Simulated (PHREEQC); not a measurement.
Part of a PHREEQC output (ion-association model, phreeqc.dat) (species under 1e-09 mol/kgw left out):

```
Initial solution 1.

-----------------------------Solution composition------------------------------

	Elements           Molality       Moles

	B                 2.300e-03   2.300e-03
	F                 8.430e-02   8.430e-02
	Si                1.200e-02   1.200e-02

----------------------------Description of solution----------------------------

                                       pH  =   1.744      Charge balance
                                       pe  =   4.000
    Specific Conductance (µS/cm,  75°C)  = 15270
                        Density (g/cm³)  =   0.97620
                               Volume (L)  =   1.02664
                        Activity of water  =   0.999
                 Ionic strength (mol/kgw)  =   3.021e-02
                       Mass of water (kg)  =   1.000e+00
                 Total alkalinity (eq/kg)  =  -8.430e-02
                       Temperature (°C)  =  75.00
                  Electrical balance (eq)  =  -3.674e-11
 Percent error, 100*(Cat-|An|)/(Cat+|An|)  =  -0.00
                               Iterations  =  10
                                  Total H  = 1.110658e+02
                                  Total O  = 5.551820e+01

----------------------------Distribution of species----------------------------

                                               Log       Log       Log    mole V
   Species          Molality    Activity  Molality  Activity     Gamma  cm³/mol

   H+              2.092e-02   1.805e-02    -1.679    -1.744    -0.064      0.00
   H2O             5.551e+01   9.990e-01     1.744    -0.000     0.000     18.48
B             2.300e-03
   BF4-            1.849e-03   1.543e-03    -2.733    -2.812    -0.078     (0)
   H3BO3           3.220e-04   3.243e-04    -3.492    -3.489     0.003     41.59
   BF3OH-          9.314e-05   7.774e-05    -4.031    -4.109    -0.078     (0)
   BF2(OH)2-       3.607e-05   3.011e-05    -4.443    -4.521    -0.078     (0)
   BF(OH)3-        6.910e-08   5.767e-08    -7.161    -7.239    -0.078     (0)
F             8.430e-02
   HF              2.043e-02   2.058e-02    -1.690    -1.687     0.003     13.82
   SiF6-2          9.286e-03   4.616e-03    -2.032    -2.336    -0.304     43.09
   BF4-            1.849e-03   1.543e-03    -2.733    -2.812    -0.078     (0)
   F-              3.441e-04   2.853e-04    -3.463    -3.545    -0.081     -2.21
   BF3OH-          9.314e-05   7.774e-05    -4.031    -4.109    -0.078     (0)
   BF2(OH)2-       3.607e-05   3.011e-05    -4.443    -4.521    -0.078     (0)
   HF2-            3.052e-05   2.547e-05    -4.515    -4.594    -0.078     22.60
   BF(OH)3-        6.910e-08   5.767e-08    -7.161    -7.239    -0.078     (0)
Si            1.200e-02
   SiF6-2          9.286e-03   4.616e-03    -2.032    -2.336    -0.304     43.09
   H4SiO4          2.714e-03   2.733e-03    -2.566    -2.563     0.003     49.53

------------------------------Saturation indices-------------------------------

  Phase               SI** log IAP   log K(348 K,   1 atm)

  Chalcedony        0.49     -2.56   -3.05  SiO2
  H2(g)           -11.69    -14.82   -3.13  H2
  H2O(g)           -0.42     -0.00    0.42  H2O
  O2(g)           -45.82    -48.92   -3.10  O2
  Quartz            0.79     -2.56   -3.35  SiO2
  SiO2(a)          -0.20     -2.56   -2.36  SiO2

**For a gas, SI = log10(fugacity). Fugacity = pressure * phi / 1 atm.
  For ideal gases, phi = 1.
```

Q: What share of the F does its main species hold, and what mean charge does dissolved F carry?

A: SiF6-2 holds 66 % of the F; over all its species the charge per F is -0.25.

Precipitation was switched off in this run. Saturation is exceeded, for instance for Quartz (slow to form), Chalcedony (slow to form); the values hold only as long as no solid forms. Away from 25 °C the constants follow the database's enthalpies or fits; those with neither stay at their 25 °C values. SiF6-2 is the database's only silicon fluoride. Real BF4- forms and hydrolyses slowly; the run takes it at equilibrium. Rows of some solids may be left out of the saturation table. The pe isn't typed and stays at its default of 4, so the indices of metals, sulfur and redox gases mean little. The printed conductance leaves out ions that have no diffusion coefficient in the database. Solids whose constants lack an enthalpy keep their 25 °C log K in the table.
